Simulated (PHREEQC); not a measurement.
PHREEQC input (ion-association model, wateq4f.dat):

```
SOLUTION 1
  temp 20
  units mmol/kgw
  pH 7 charge
  F 2.3
  Na 1.2
  Ca 0.82
END
```

Output:

```
Initial solution 1.

-----------------------------Solution composition------------------------------

	Elements           Molality       Moles

	Ca                8.200e-04   8.200e-04
	F                 2.300e-03   2.300e-03
	Na                1.200e-03   1.200e-03

----------------------------Description of solution----------------------------

                                       pH  =  10.866      Charge balance
                                       pe  =   4.000
                        Activity of water  =   1.000
                 Ionic strength (mol/kgw)  =   3.621e-03
                       Mass of water (kg)  =   1.000e+00
                 Total alkalinity (eq/kg)  =   5.400e-04
                       Temperature (°C)  =  20.00
                  Electrical balance (eq)  =  -1.421e-13
 Percent error, 100*(Cat-|An|)/(Cat+|An|)  =  -0.00
                               Iterations  =   9
                                  Total H  = 1.110130e+02
                                  Total O  = 5.550676e+01

----------------------------Distribution of species----------------------------

                                               Log       Log       Log    mole V
   Species          Molality    Activity  Molality  Activity     Gamma  cm³/mol

   OH-             5.319e-04   4.982e-04    -3.274    -3.303    -0.028     (0)
   H+              1.446e-11   1.363e-11   -10.840   -10.866    -0.026      0.00
   H2O             5.551e+01   9.999e-01     1.744    -0.000     0.000     18.05
Ca            8.200e-04
   Ca+2            8.010e-04   6.215e-04    -3.096    -3.207    -0.110     (0)
   CaF+            1.097e-05   1.030e-05    -4.960    -4.987    -0.027     (0)
   CaOH+           8.058e-06   7.568e-06    -5.094    -5.121    -0.027     (0)
F             2.300e-03
   F-              2.288e-03   2.143e-03    -2.641    -2.669    -0.028     (0)
   CaF+            1.097e-05   1.030e-05    -4.960    -4.987    -0.027     (0)
   NaF             1.385e-06   1.386e-06    -5.859    -5.858     0.000     (0)
   HF              4.002e-11   4.005e-11   -10.398   -10.397     0.000     (0)
   HF2-            3.371e-13   3.157e-13   -12.472   -12.501    -0.028     (0)
   H2F2            4.992e-21   4.996e-21   -20.302   -20.301     0.000     (0)
H(0)          2.763e-33
   H2              1.382e-33   1.383e-33   -32.860   -32.859     0.000     (0)
Na            1.200e-03
   Na+             1.199e-03   1.124e-03    -2.921    -2.949    -0.028     (0)
   NaF             1.385e-06   1.386e-06    -5.859    -5.858     0.000     (0)
O(0)          9.953e-29
   O2              4.976e-29   4.980e-29   -28.303   -28.303     0.000     (0)

------------------------------Saturation indices-------------------------------

  Phase               SI** log IAP   log K(293 K,   1 atm)

  Fluorite          2.12     -8.54  -10.66  CaF2
  H2(g)           -29.73    -32.86   -3.13  H2
  H2O(g)           -1.64     -0.00    1.64  H2O
  O2(g)           -25.45    -28.30   -2.85  O2
  Portlandite      -4.66     18.52   23.19  Ca(OH)2

**For a gas, SI = log10(fugacity). Fugacity = pressure * phi / 1 atm.
  For ideal gases, phi = 1.
```

Precipitation was switched off in this run. Saturation is exceeded, for instance for Fluorite; the values hold only as long as no solid forms. Species that the database lacks are ignored. Rows of some solids may be left out of the saturation table. The pe isn't typed and stays at its default of 4, so the indices of metals, sulfur and redox gases mean little.
